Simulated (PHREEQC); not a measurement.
Dissolve 0.016 mol/kgw CdCl2, 0.007 mol/kgw Na2SO4 and 0.0013 mol/kgw FeSO4 at 25 °C. Closed to the air; pH follows from the charge balance.

All values are PHREEQC results (ion-association model, phreeqc.dat), not measurements.

Problem. Give the saturation index SI = log(IAP/K) of Cd(OH)2 (Cd(OH)2), Melanterite (FeSO4:7H2O), Halite (NaCl), before anything precipitates. Which could form?

Solution. Cd(OH)2 -4.46; Melanterite -3.68; Halite -5.22. All of them are undersaturated. (pH 5.86.)

A positive SI says that a solid can form, not how fast.
